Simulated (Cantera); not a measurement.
An adiabatic, constant-volume homogeneous reactor starts with C₂H₄ : O₂ : N₂ : CO₂ = 1 : 2 : 7.52 : 0.45 (molar parts), equivalence ratio 1.5, at 1025 K and 0.454 atm. Integrator tolerance rtol = 1e-08.

Model: GRI-Mech 3.0 (53 species, 325 reactions), integrated in Cantera. GRI-Mech 3.0 was tuned for natural gas; its chemistry of ethylene as a main component is partial and can be far from experiment.

| quantity | before | after |
|---|---|---|
| temperature at 0.100 s | 1025 K | 2914 K |
| equilibrium temperature | 2796 K | 2914 K |
| x(C₂H₄) at 0.100 s | 0.0912 (gas-phase equilibrium <1e-12) | <1e-12 (gas-phase equilibrium <1e-12) |
| x(O₂) at 0.100 s | 0.182 (gas-phase equilibrium 0.00320) | 0.00688 (gas-phase equilibrium 0.00688) |
| x(CO₂) at 0.100 s | 0.0410 (gas-phase equilibrium 0.0618) | 0.0510 (gas-phase equilibrium 0.0510) |
| x(HCO) at 0.100 s | 9.13e-12 (gas-phase equilibrium 2.46e-7) | 2.99e-7 (gas-phase equilibrium 2.99e-7) |
| x(H₂O₂) at 0.100 s | 1.59e-8 (gas-phase equilibrium 9.53e-8) | 1.28e-7 (gas-phase equilibrium 1.28e-7) |
| x(CH₂O) at 0.100 s | 3.31e-7 (gas-phase equilibrium 2.89e-9) | 2.41e-9 (gas-phase equilibrium 2.41e-9) |
| x(H₂) at 0.100 s | 3.58e-7 (gas-phase equilibrium 0.0370) | 0.0396 (gas-phase equilibrium 0.0396) |
| time of steepest temperature rise | not reached | 69.6 µs |

Question: Name the change that produced these shifts.
A) initial temperature 1025 to 1573 K
B) initial temperature 1025 to 1525 K
C) initial temperature 1025 to 1473 K
D) pressure from 0.454 atm to 3.16 atm

Answer: C, initial temperature 1025 to 1473 K
